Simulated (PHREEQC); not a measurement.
2.3 mol of Quartz (SiO2) reacts with 1 kg of water holding 7.3 mmol/kgw KCl at 40 °C by the database's rate law, with 0.37 m² per mol, salt factor 1. Oxygen alone is held at its pressure in air (log pO2 = -0.68). The system is closed to CO2. Precipitation was switched off in this run.

Base run: PHREEQC, ion-association model, phreeqc.dat. Each further column changes one thing. The table gives dissolved Si (mol/kgw).

| time (s) | base | surface area ten times larger | temperature from 40 to 55 °C |
|---|---|---|---|
| 1000 | 9.84e-11 | 9.84e-10 | 4.78e-10 |
| 2510 | 2.47e-10 | 2.47e-9 | 1.20e-9 |
| 3980 | 3.92e-10 | 3.92e-9 | 1.90e-9 |
| 6310 | 6.21e-10 | 6.21e-9 | 3.01e-9 |
| 15800 | 1.55e-9 | 1.55e-8 | 7.55e-9 |
| 39800 | 3.92e-9 | 3.92e-8 | 1.90e-8 |
| 63100 | 6.21e-9 | 6.21e-8 | 3.01e-8 |
| 100000 | 9.84e-9 | 9.84e-8 | 4.78e-8 |
| 251000 | 2.47e-8 | 2.47e-7 | 1.20e-7 |
| 631000 | 6.21e-8 | 6.20e-7 | 3.01e-7 |
| 1000000 | 9.84e-8 | 9.81e-7 | 4.77e-7 |

Constants without temperature data keep their 25 °C values here.
